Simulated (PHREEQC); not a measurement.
Part of a PHREEQC output (ion-association model, wateq4f.dat) (species under 1e-09 mol/kgw left out):

```
Initial solution 1.

-----------------------------Solution composition------------------------------

	Elements           Molality       Moles

	Cl                2.700e-02   2.700e-02
	K                 7.400e-02   7.400e-02
	Li                2.700e-02   2.700e-02
	S(6)              3.700e-02   3.700e-02

----------------------------Description of solution----------------------------

                                       pH  =   7.142      Charge balance
                                       pe  =   4.000
                        Activity of water  =   0.997
                 Ionic strength (mol/kgw)  =   1.256e-01
                       Mass of water (kg)  =   1.000e+00
                 Total alkalinity (eq/kg)  =   1.494e-18
                       Temperature (°C)  =  25.00
                  Electrical balance (eq)  =   3.785e-14
 Percent error, 100*(Cat-|An|)/(Cat+|An|)  =   0.00
                               Iterations  =   4
                                  Total H  = 1.110124e+02
                                  Total O  = 5.565422e+01

----------------------------Distribution of species----------------------------

                                               Log       Log       Log    mole V
   Species          Molality    Activity  Molality  Activity     Gamma  cm³/mol

   OH-             1.862e-07   1.385e-07    -6.730    -6.858    -0.128     (0)
   H+              8.831e-08   7.207e-08    -7.054    -7.142    -0.088      0.00
   H2O             5.551e+01   9.973e-01     1.744    -0.001     0.000     18.07
Cl            2.700e-02
   Cl-             2.700e-02   2.018e-02    -1.569    -1.695    -0.127     (0)
K             7.400e-02
   K+              6.903e-02   5.158e-02    -1.161    -1.288    -0.127     (0)
   KSO4-           4.975e-03   3.853e-03    -2.303    -2.414    -0.111     (0)
Li            2.700e-02
   Li+             2.578e-02   2.018e-02    -1.589    -1.695    -0.106     (0)
   LiSO4-          1.218e-03   9.365e-04    -2.914    -3.029    -0.114     (0)
S(6)          3.700e-02
   SO4-2           3.081e-02   1.063e-02    -1.511    -1.973    -0.462     (0)
   KSO4-           4.975e-03   3.853e-03    -2.303    -2.414    -0.111     (0)
   LiSO4-          1.218e-03   9.365e-04    -2.914    -3.029    -0.114     (0)
   HSO4-           9.789e-08   7.449e-08    -7.009    -7.128    -0.119     (0)

------------------------------Saturation indices-------------------------------

  Phase               SI** log IAP   log K(298 K,   1 atm)

  H2(g)           -22.28    -25.43   -3.15  H2
  H2O(g)           -1.51     -0.00    1.51  H2O
  O2(g)           -38.62    -41.51   -2.89  O2

**For a gas, SI = log10(fugacity). Fugacity = pressure * phi / 1 atm.
  For ideal gases, phi = 1.
```

Task: What share of the S does its main species hold, and what mean charge does dissolved S carry?

Result: SO4-2 holds 83 % of the S; over all its species the charge per S is -1.83.

No solid was allowed to form. Species that the database lacks are ignored. Rows of some solids may be left out of the saturation table. The pe isn't typed and stays at its default of 4, so the indices of metals, sulfur and redox gases mean little.
